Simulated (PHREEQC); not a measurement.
Part of a PHREEQC output (ion-association model, phreeqc.dat) (species under 1e-09 mol/kgw left out):

```
Initial solution 1.

-----------------------------Solution composition------------------------------

	Elements           Molality       Moles

	Na                3.000e-02   3.000e-02
	S(6)              2.660e-01   2.660e-01
	Zn                1.900e-01   1.900e-01

----------------------------Description of solution----------------------------

                                       pH  =   1.421      Charge balance
                                       pe  =   4.000
    Specific Conductance (µS/cm,  25°C)  = 27014
                        Density (g/cm³)  =   1.03262
                               Volume (L)  =   1.00597
                        Activity of water  =   0.993
                 Ionic strength (mol/kgw)  =   4.631e-01
                       Mass of water (kg)  =   1.000e+00
                 Total alkalinity (eq/kg)  =  -1.220e-01
                       Temperature (°C)  =  25.00
                  Electrical balance (eq)  =  -5.742e-11
 Percent error, 100*(Cat-|An|)/(Cat+|An|)  =  -0.00
                               Iterations  =   9
                                  Total H  = 1.111344e+02
                                  Total O  = 5.657022e+01

----------------------------Distribution of species----------------------------

                                               Log       Log       Log    mole V
   Species          Molality    Activity  Molality  Activity     Gamma  cm³/mol

   H+              4.941e-02   3.789e-02    -1.306    -1.421    -0.115      0.00
   H2O             5.551e+01   9.930e-01     1.744    -0.003     0.000     18.07
Na            3.000e-02
   Na+             2.792e-02   2.006e-02    -1.554    -1.698    -0.144     -0.66
   NaSO4-          2.082e-03   1.450e-03    -2.682    -2.839    -0.157     19.82
S(6)          2.660e-01
   HSO4-           7.259e-02   5.312e-02    -1.139    -1.275    -0.136     40.85
   SO4-2           6.808e-02   1.442e-02    -1.167    -1.841    -0.674     16.96
   ZnSO4           6.453e-02   7.180e-02    -1.190    -1.144     0.046     21.71
   Zn(SO4)2-2      2.936e-02   8.414e-03    -1.532    -2.075    -0.543     -7.24
   NaSO4-          2.082e-03   1.450e-03    -2.682    -2.839    -0.157     19.82
Zn            1.900e-01
   Zn+2            9.611e-02   2.124e-02    -1.017    -1.673    -0.656    -24.23
   ZnSO4           6.453e-02   7.180e-02    -1.190    -1.144     0.046     21.71
   Zn(SO4)2-2      2.936e-02   8.414e-03    -1.532    -2.075    -0.543     -7.24

------------------------------Saturation indices-------------------------------

  Phase               SI** log IAP   log K(298 K,   1 atm)

  H2(g)           -10.89    -13.99   -3.10  H2
  H2O(g)           -1.51     -0.00    1.50  H2O
  O2(g)           -61.51    -64.40   -2.89  O2
  Zn(OH)2(e)      -10.34      1.16   11.50  Zn(OH)2

**For a gas, SI = log10(fugacity). Fugacity = pressure * phi / 1 atm.
  For ideal gases, phi = 1.
```

**Question.** What share of the Na does its main species hold, and what mean charge does dissolved Na carry?

**Answer.** Na+ holds 93 % of the Na; over all its species the charge per Na is 0.86.

No solid was allowed to form. Rows of some solids may be left out of the saturation table. The pe isn't typed and stays at its default of 4, so the indices of metals, sulfur and redox gases mean little. The printed conductance leaves out ions that have no diffusion coefficient in the database.
